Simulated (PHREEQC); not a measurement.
Part of a PHREEQC output (ion-association model, wateq4f.dat) (species under 1e-09 mol/kgw left out):

```
Initial solution 1.

-----------------------------Solution composition------------------------------

	Elements           Molality       Moles

	F                 4.480e-01   4.480e-01
	N(-3)             1.800e-02   1.800e-02
	Si                2.900e-07   2.900e-07

----------------------------Description of solution----------------------------

                                       pH  =   2.017      Charge balance
                                       pe  =   4.000
                        Activity of water  =   0.994
                 Ionic strength (mol/kgw)  =   2.899e-02
                       Mass of water (kg)  =   1.000e+00
                 Total alkalinity (eq/kg)  =  -4.300e-01
                       Temperature (°C)  =  25.00
                  Electrical balance (eq)  =  -4.034e-15
 Percent error, 100*(Cat-|An|)/(Cat+|An|)  =  -0.00
                               Iterations  =  12
                                  Total H  = 1.115144e+02
                                  Total O  = 5.550622e+01

----------------------------Distribution of species----------------------------

                                               Log       Log       Log    mole V
   Species          Molality    Activity  Molality  Activity     Gamma  cm³/mol

   H+              1.099e-02   9.624e-03    -1.959    -2.017    -0.058      0.00
   H2O             5.551e+01   9.939e-01     1.744    -0.003     0.000     18.07
F             4.480e-01
   HF              1.989e-01   2.002e-01    -0.701    -0.699     0.003     (0)
   H2F2            1.038e-01   1.045e-01    -0.984    -0.981     0.003     (0)
   F-              1.640e-02   1.387e-02    -1.785    -1.858    -0.073     (0)
   HF2-            1.260e-02   1.066e-02    -1.900    -1.972    -0.073     (0)
   SiF6-2          2.900e-07   1.552e-07    -6.538    -6.809    -0.271     (0)
N(-3)         1.800e-02
   NH4+            1.800e-02   1.533e-02    -1.745    -1.814    -0.070     (0)
Si            2.900e-07
   SiF6-2          2.900e-07   1.552e-07    -6.538    -6.809    -0.271     (0)

------------------------------Saturation indices-------------------------------

  Phase               SI** log IAP   log K(298 K,   1 atm)

  Chalcedony      -14.23    -17.78   -3.55  SiO2
  Cristobalite    -14.19    -17.78   -3.59  SiO2
  H2(g)           -12.03    -15.18   -3.15  H2
  H2O(g)           -1.51     -0.00    1.51  H2O
  NH3(g)          -10.81     -9.04    1.77  NH3
  O2(g)           -59.13    -62.02   -2.89  O2
  Quartz          -13.80    -17.78   -3.98  SiO2
  Silicagel       -14.76    -17.78   -3.02  SiO2
  SiO2(a)         -15.07    -17.78   -2.71  SiO2

**For a gas, SI = log10(fugacity). Fugacity = pressure * phi / 1 atm.
  For ideal gases, phi = 1.
```

**Question.** What share of the F does its main species hold, and what mean charge does dissolved F carry?

**Answer.** H2F2 holds 46 % of the F; over all its species the charge per F is -0.06.

No solid was allowed to form. wateq4f.dat counts part of the HF as a dimer, H2F2, which phreeqc.dat doesn't know; its constant is uncertain. SiF6-2 is the database's only silicon fluoride. Rows of some solids may be left out of the saturation table. The pe isn't typed and stays at its default of 4, so the indices of metals, sulfur and redox gases mean little.
